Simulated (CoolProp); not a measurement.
A simple Rankine cycle with R1234ze(Z): condensing at 313.15 K, boiler at 2.23 MPa, turbine inlet 438 K, turbine efficiency 0.8, pump efficiency 0.6, no recuperator. Each further row changes one setting.

Computed with CoolProp (reference Helmholtz-energy equation of state, Akasaka 2019).

| case | thermal efficiency (%) | net work (kJ/kg) | heat in (kJ/kg) | turbine exit temperature (K) | volume ratio over the turbine |
|---|---|---|---|---|---|
| as stated | 13.1 | 38.5 | 294 | 373.6 | 8.22 |
| condensing temperature 305.15 K | 14.3 | 43.5 | 304 | 367.2 | 10.5 |
| boiler pressure 1.56 MPa | 11.3 | 34.4 | 305 | 388.4 | 5.44 |
| turbine efficiency 0.7 | 11.3 | 33.3 | 294 | 378.7 | 8.36 |
